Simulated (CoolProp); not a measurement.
Vapour-liquid equilibrium of R125 (1) + CF3OCH3 (HFE-143m) (2) at 0.819 MPa; x and y are mole fractions of (1).

Model: multi-fluid Helmholtz-energy mixture model, Lemmon 2005 and Akasaka 2012; pair parameters Bell 2016, in CoolProp.

```json
[
 {"x": "0.05", "bubble temperature, mixture model (°C)": "35.7", "bubble temperature, Raoult's law (°C)": "35.3", "y, mixture model": "0.088", "y, Raoult's law": "0.109"},
 {"x": "0.2", "bubble temperature, mixture model (°C)": "30.0", "bubble temperature, Raoult's law (°C)": "28.9", "y, mixture model": "0.323", "y, Raoult's law": "0.372"},
 {"x": "0.35", "bubble temperature, mixture model (°C)": "24.7", "bubble temperature, Raoult's law (°C)": "23.4", "y, mixture model": "0.516", "y, Raoult's law": "0.565"},
 {"x": "0.5", "bubble temperature, mixture model (°C)": "19.8", "bubble temperature, Raoult's law (°C)": "18.7", "y, mixture model": "0.671", "y, Raoult's law": "0.710"},
 {"x": "0.65", "bubble temperature, mixture model (°C)": "15.3", "bubble temperature, Raoult's law (°C)": "14.5", "y, mixture model": "0.795", "y, Raoult's law": "0.822"},
 {"x": "0.8", "bubble temperature, mixture model (°C)": "11.3", "bubble temperature, Raoult's law (°C)": "10.8", "y, mixture model": "0.895", "y, Raoult's law": "0.909"},
 {"x": "0.95", "bubble temperature, mixture model (°C)": "7.6", "bubble temperature, Raoult's law (°C)": "7.5", "y, mixture model": "0.976", "y, Raoult's law": "0.980"}
]
```

The largest gap from Raoult's law is +1.3 K in bubble temperature, at x = 0.35. No azeotrope shows between x = 0.05 and 0.95.

The pair parameters rest on a limited set of measurements; away from them the model extrapolates.
